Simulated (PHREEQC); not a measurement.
PHREEQC input (ion-association model, wateq4f.dat):

```
SOLUTION 1
  temp 20
  units mol/kgw
  pH 7 charge
  N(5) 0.11
  Pb 0.055
  Cl 0.0276
  Ni 0.0028
END
```

Output (species under 1e-12 mol/kgw left out):

```
Initial solution 1.

-----------------------------Solution composition------------------------------

	Elements           Molality       Moles

	Cl                2.760e-02   2.760e-02
	N(5)              1.100e-01   1.100e-01
	Ni                2.800e-03   2.800e-03
	Pb                5.500e-02   5.500e-02

----------------------------Description of solution----------------------------

                                       pH  =   1.749      Charge balance
                                       pe  =   4.000
                        Activity of water  =   0.997
                 Ionic strength (mol/kgw)  =   1.507e-01
                       Mass of water (kg)  =   1.000e+00
                 Total alkalinity (eq/kg)  =  -2.200e-02
                       Temperature (°C)  =  20.00
                  Electrical balance (eq)  =   3.535e-14
 Percent error, 100*(Cat-|An|)/(Cat+|An|)  =   0.00
                               Iterations  =   9
                                  Total H  = 1.110344e+02
                                  Total O  = 5.583622e+01

----------------------------Distribution of species----------------------------

                                               Log       Log       Log    mole V
   Species          Molality    Activity  Molality  Activity     Gamma  cm³/mol

   H+              2.200e-02   1.782e-02    -1.658    -1.749    -0.092      0.00
   H2O             5.551e+01   9.967e-01     1.744    -0.001     0.000     18.05
Cl            2.760e-02
   Cl-             1.986e-02   1.460e-02    -1.702    -1.836    -0.134     (0)
   PbCl+           7.405e-03   5.635e-03    -2.131    -2.249    -0.119     (0)
   PbCl2           1.385e-04   1.434e-04    -3.858    -3.843     0.015     (0)
   NiCl+           4.453e-05   3.389e-05    -4.351    -4.470    -0.119     (0)
   PbCl3-          2.119e-06   1.613e-06    -5.674    -5.792    -0.119     (0)
   NiCl2           1.736e-06   1.797e-06    -5.760    -5.745     0.015     (0)
   PbCl4-2         3.230e-08   1.084e-08    -7.491    -7.965    -0.474     (0)
N(5)          1.100e-01
   NO3-            9.532e-02   6.872e-02    -1.021    -1.163    -0.142     (0)
   PbNO3+          1.468e-02   1.118e-02    -1.833    -1.952    -0.119     (0)
Ni            2.800e-03
   Ni+2            2.754e-03   9.240e-04    -2.560    -3.034    -0.474     (0)
   NiCl+           4.453e-05   3.389e-05    -4.351    -4.470    -0.119     (0)
   NiCl2           1.736e-06   1.797e-06    -5.760    -5.745     0.015     (0)
   NiOH+           6.556e-12   4.989e-12   -11.183   -11.302    -0.119     (0)
Pb            5.500e-02
   Pb+2            3.277e-02   1.100e-02    -1.485    -1.959    -0.474     (0)
   PbNO3+          1.468e-02   1.118e-02    -1.833    -1.952    -0.119     (0)
   PbCl+           7.405e-03   5.635e-03    -2.131    -2.249    -0.119     (0)
   PbCl2           1.385e-04   1.434e-04    -3.858    -3.843     0.015     (0)
   PbCl3-          2.119e-06   1.613e-06    -5.674    -5.792    -0.119     (0)
   Pb2OH+3         3.445e-08   2.952e-09    -7.463    -8.530    -1.067     (0)
   PbCl4-2         3.230e-08   1.084e-08    -7.491    -7.965    -0.474     (0)
   PbOH+           1.576e-08   1.199e-08    -7.803    -7.921    -0.119     (0)

------------------------------Saturation indices-------------------------------

  Phase               SI** log IAP   log K(293 K,   1 atm)

  Bunsenite       -12.29      0.46   12.75  NiO
  Cotunnite        -0.79     -5.63   -4.84  PbCl2
  H2(g)           -11.50    -14.63   -3.13  H2
  H2O(g)           -1.64     -0.00    1.64  H2O
  Litharge        -11.39      1.54   12.92  PbO
  Massicot        -11.58      1.54   13.12  PbO
  Minium          -58.86     16.11   74.97  Pb3O4
  Ni(OH)2          -9.96      0.46   10.42  Ni(OH)2
  O2(g)           -61.92    -64.77   -2.85  O2
  Pb(OH)2          -6.79      1.54    8.32  Pb(OH)2
  Pb2O(OH)2       -23.13      3.07   26.20  PbO:Pb(OH)2
  Pb2O3           -46.47     14.57   61.04  Pb2O3
  PbMetal         -14.22     -9.96    4.26  Pb
  PbO:0.3H2O      -11.44      1.54   12.98  PbO:0.33H2O
  Plattnerite     -37.15     13.03   50.18  PbO2

**For a gas, SI = log10(fugacity). Fugacity = pressure * phi / 1 atm.
  For ideal gases, phi = 1.
```

No solid was allowed to form. Rows of some solids may be left out of the saturation table. The pe isn't typed and stays at its default of 4, so the indices of metals, sulfur and redox gases mean little.
